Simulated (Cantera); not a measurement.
Cantera run:

```python
import numpy as np
import cantera as ct

gas_names = """
    O2 N2
""".split()
cond_names = """
    V(cr) VN(s) VO(s) V2O3(s) V2O4(II) V2O5(L)
""".split()


# ... load() reads the species with a 1 bar reference pressure and builds the phases ...
species = {s.name: s for s in load("nasa_gas.yaml", gas_names) + load("nasa_condensed.yaml", cond_names)}
T = 1150
g = {n: (s.thermo.h(T) - T * s.thermo.s(T)) / (ct.gas_constant * T * np.log(10)) for n, s in species.items()}
valid = cond_names  # the entries whose range holds T


def stable(la, lb):
    # potentials (over RT ln 10) of the two non-metals from log10 p(O2) and log10 p(N2) in bar
    mu = {}
    mu["O"] = (g["O2"] + la) / 2
    mu["N"] = (g["N2"] + lb) / 2
    cost = {}
    for n in valid:
        c = species[n].composition
        cost[n] = (g[n] - sum(c.get(e, 0) * m for e, m in mu.items())) / c["V"]
    return min(cost, key=cost.get)


results = []
for lb in [1, -0.8, -2.6, -4.4, -6.2, -8, -9.8, -11.6, -13.4, -15.2, -17]:
    row = [stable(la, lb) for la in [-38, -35.5, -32.9, -30.4, -27.9, -25.3, -22.8, -20.3, -17.7, -15.2, -12.7, -10.1, -7.6, -5.1, -2.5, 0]]
    results.append(row)
    print(f"{lb:6.1f}  " + " ".join(f"{valid.index(n):x}" for n in row))
print("key: " + ", ".join(f"{i:x} {n}" for i, n in enumerate(valid)))
```

It prints:

```
   1.0  1 1 1 1 1 1 1 1 3 3 3 4 4 4 5 5
  -0.8  1 1 1 1 1 1 1 3 3 3 3 4 4 4 5 5
  -2.6  1 1 1 1 1 1 1 3 3 3 3 4 4 4 5 5
  -4.4  1 1 1 1 1 1 3 3 3 3 3 4 4 4 5 5
  -6.2  1 1 1 1 1 2 3 3 3 3 3 4 4 4 5 5
  -8.0  1 1 1 1 1 2 3 3 3 3 3 4 4 4 5 5
  -9.8  1 1 1 1 2 2 3 3 3 3 3 4 4 4 5 5
 -11.6  0 0 0 0 2 2 3 3 3 3 3 4 4 4 5 5
 -13.4  0 0 0 0 2 2 3 3 3 3 3 4 4 4 5 5
 -15.2  0 0 0 0 2 2 3 3 3 3 3 4 4 4 5 5
 -17.0  0 0 0 0 2 2 3 3 3 3 3 4 4 4 5 5
key: 0 V(cr), 1 VN(s), 2 VO(s), 3 V2O3(s), 4 V2O4(II), 5 V2O5(L)
```

Source: NASA polynomial tables (part measured, part estimated), evaluated in Cantera. VN, VO: taken at fixed stoichiometry. Not in the tables: V3O5 to V6O13, V2N.
